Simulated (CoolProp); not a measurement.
A single-stage vapour-compression cycle with isopentane: evaporating at 260.15 K (dew point), condensing at 292.15 K (bubble point), superheat 8 K, subcooling 8 K, compressor efficiency 0.6, no pressure losses. Each further row changes one setting.

Computed with CoolProp (reference Helmholtz-energy equation of state, Lemmon 2006). It is a short technical equation, of lower accuracy than the large ones.

```tsv
case	cooling COP	pressure ratio	discharge temperature (K)	refrigerating effect (kJ/kg)	volumetric capacity (kJ/m³)
as stated	?	3.88	314.0	333	208
evaporating temperature 265.15 K	5.68	3.06	?	?	265
condensing temperature 287.15 K	5.58	?	307.7	344	215
subcooling 13 K	4.78	3.88	314.0	344	215
superheat 18 K	4.66	3.88	324.3	?	209
compressor efficiency 0.5	3.85	3.88	322.2	333	208
```

Problem. Complete the blanks.

Solution. 
- as stated, cooling COP: 4.62
- evaporating temperature 265.15 K, discharge temperature (K): 311.3
- evaporating temperature 265.15 K, refrigerating effect (kJ/kg): 340
- condensing temperature 287.15 K, pressure ratio: 3.21
- superheat 18 K, refrigerating effect (kJ/kg): 349
